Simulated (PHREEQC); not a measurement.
30 mol of SiO2(a) (SiO2) is brought to equilibrium with 1 kg of water, at several temperatures. The system is closed to CO2. Names ending in (a), (am) or -a are amorphous solids. Solids allowed: SiO2(a). Others were left out.

All values are PHREEQC results (Pitzer model, pitzer.dat), not measurements.

| T (°C) | pH | dissolved Si (mol/kgw) | H4SiO4 (mol/kgw) |
|---|---|---|---|
| 0 | 6.59 | 0.00124 | 0.00124 |
| 10 | 6.44 | 0.00158 | 0.00158 |
| 20 | 6.30 | 0.00197 | 0.00197 |
| 30 | 6.18 | 0.00241 | 0.00240 |
| 40 | 6.07 | 0.00289 | 0.00289 |
| 50 | 5.98 | 0.00343 | 0.00343 |
| 60 | 5.89 | 0.00401 | 0.00401 |
| 70 | 5.81 | 0.00463 | 0.00463 |
| 80 | 5.74 | 0.00530 | 0.00530 |
| 90 | 5.67 | 0.00600 | 0.00600 |
| 100 | 5.61 | 0.00674 | 0.00674 |

Complexes and solids missing from the database can't appear. Constants without temperature data keep their 25 °C values here.
